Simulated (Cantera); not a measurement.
# Dilute partial oxidation

A perfectly stirred reactor is fed with 0.680 % C₂H₄, 0.827 % O₂, 98.5 % N₂, equivalence ratio 2.5, at 750 Torr; it is held at 1475 K, and followed from long to short residence time.

Model: GRI-Mech 3.0 (53 species, 325 reactions), integrated in Cantera. GRI-Mech 3.0 was tuned for natural gas; its chemistry of ethylene as a main component is partial and can be far from experiment.

| τ (s) | x C₂H₄ | x O₂ | x CH₄ | x C₂H | x CH₃ | x HCO |
|---|---|---|---|---|---|---|
| 6.1 | 2.51e-5 | 6.38e-5 | 0.000432 | 2.54e-9 | 6.17e-6 | 9.52e-11 |
| 1.0 | 5.76e-5 | 0.000152 | 0.000332 | 7.01e-9 | 1.14e-5 | 4.31e-10 |
| 0.17 | 0.000121 | 0.000315 | 0.000258 | 1.90e-8 | 2.07e-5 | 2.56e-9 |
| 0.027 | 0.000250 | 0.000634 | 0.000219 | 5.04e-8 | 3.65e-5 | 1.95e-8 |
| 0.0045 | 0.000533 | 0.00126 | 0.000205 | 1.20e-7 | 5.77e-5 | 1.40e-7 |
| 0.00074 | 0.00134 | 0.00278 | 0.000206 | 2.61e-7 | 9.11e-5 | 8.34e-7 |
| 0.00012 | 0.00358 | 0.00579 | 0.000137 | 3.62e-7 | 0.000135 | 2.76e-6 |
x: mole fraction; the columns are a selection and need not sum to one.
